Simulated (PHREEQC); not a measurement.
Part of a PHREEQC output (ion-association model, wateq4f.dat) (species under 1e-09 mol/kgw left out):

```
Initial solution 1.

-----------------------------Solution composition------------------------------

	Elements           Molality       Moles

	C(4)              8.500e-03   8.500e-03
	Na                1.490e-02   1.490e-02
	P                 3.200e-03   3.200e-03

----------------------------Description of solution----------------------------

                                       pH  =   8.433      Charge balance
                                       pe  =   4.000
                        Activity of water  =   1.000
                 Ionic strength (mol/kgw)  =   1.795e-02
                       Mass of water (kg)  =   1.000e+00
                 Total alkalinity (eq/kg)  =   1.170e-02
                       Total CO2 (mol/kg)  =   8.500e-03
                       Temperature (°C)  =  25.00
                  Electrical balance (eq)  =   1.174e-13
 Percent error, 100*(Cat-|An|)/(Cat+|An|)  =   0.00
                               Iterations  =   8
                                  Total H  = 1.110240e+02
                                  Total O  = 5.554446e+01

----------------------------Distribution of species----------------------------

                                               Log       Log       Log    mole V
   Species          Molality    Activity  Molality  Activity     Gamma  cm³/mol

   OH-             3.107e-06   2.711e-06    -5.508    -5.567    -0.059     (0)
   H+              4.132e-09   3.691e-09    -8.384    -8.433    -0.049      0.00
   H2O             5.551e+01   9.995e-01     1.744    -0.000     0.000     18.07
C(4)          8.500e-03
   HCO3-           8.210e-03   7.230e-03    -2.086    -2.141    -0.055     (0)
   CO3-2           1.527e-04   9.185e-05    -3.816    -4.037    -0.221     (0)
   CO2             5.978e-05   6.003e-05    -4.223    -4.222     0.002     (0)
   NaHCO3          5.248e-05   5.269e-05    -4.280    -4.278     0.002     (0)
   NaCO3-          2.517e-05   2.217e-05    -4.599    -4.654    -0.055     (0)
Na            1.490e-02
   Na+             1.477e-02   1.296e-02    -1.831    -1.887    -0.057     (0)
   NaHCO3          5.248e-05   5.269e-05    -4.280    -4.278     0.002     (0)
   NaHPO4-         5.183e-05   4.565e-05    -4.285    -4.341    -0.055     (0)
   NaCO3-          2.517e-05   2.217e-05    -4.599    -4.654    -0.055     (0)
P             3.200e-03
   HPO4-2          3.026e-03   1.806e-03    -2.519    -2.743    -0.224     (0)
   H2PO4-          1.219e-04   1.074e-04    -3.914    -3.969    -0.055     (0)
   NaHPO4-         5.183e-05   4.565e-05    -4.285    -4.341    -0.055     (0)
   PO4-3           7.042e-07   2.206e-07    -6.152    -6.656    -0.504     (0)

------------------------------Saturation indices-------------------------------

  Phase               SI** log IAP   log K(298 K,   1 atm)

  CO2(g)           -2.75     -4.22   -1.47  CO2
  H2(g)           -24.87    -28.02   -3.15  H2
  H2O(g)           -1.51     -0.00    1.51  H2O
  Nahcolite        -3.48     -4.03   -0.55  NaHCO3
  Natron           -6.50     -7.81   -1.31  Na2CO3:10H2O
  O2(g)           -33.46    -36.35   -2.89  O2
  Thermonatrite    -7.94     -7.81    0.12  Na2CO3:H2O
  Trona           -11.05    -11.84   -0.80  NaHCO3:Na2CO3:2H2O

**For a gas, SI = log10(fugacity). Fugacity = pressure * phi / 1 atm.
  For ideal gases, phi = 1.
```

Task: What share of the P does its main species hold, and what mean charge does dissolved P carry?

Result: HPO4-2 holds 95 % of the P; over all its species the charge per P is -1.95.

No solid was allowed to form. Complexes and solids missing from the database can't appear. H3PO4, which wateq4f.dat lacks, is added to it with the constant of phreeqc.dat. Rows of some solids may be left out of the saturation table. The pe isn't typed and stays at its default of 4, so the indices of metals, sulfur and redox gases mean little.
